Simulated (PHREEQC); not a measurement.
Predominance of Cu at 25 °C: total Cu 7e-05 mol/kgw, in an inert sodium salt; pH is set by adding NaOH or an inert acid, and the ionic strength runs from 0.0013 to 0.14 mol/kgw over the map. No CO2 enters from the air. The second axis is pe, inside the stability field of water, with full redox equilibrium. Solids allowed: Tenorite, CuMetal, Cuprite. Others were left out.  Each point names the form that holds most of the Cu.

Model: ion-association model, wateq4f.dat, run in PHREEQC.

Problem. Which form predominates at each of these points? (1) pH 1, pe 9 (Eh 0.53 V); (2) pH 7, pe 2 (Eh 0.12 V); (3) pH 3, pe 15 (Eh 0.89 V); (4) pH 8, pe -6 (Eh -0.35 V); (5) pH 11, pe 5 (Eh 0.30 V); (6) pH 4, pe 2 (Eh 0.12 V).

Solution. (1) Cu+2; (2) Cuprite (solid); (3) Cu+2; (4) CuMetal (solid); (5) Tenorite (solid); (6) CuMetal (solid).

Phases and species missing from the database can't appear, and slow reactions may keep a real system off this map.
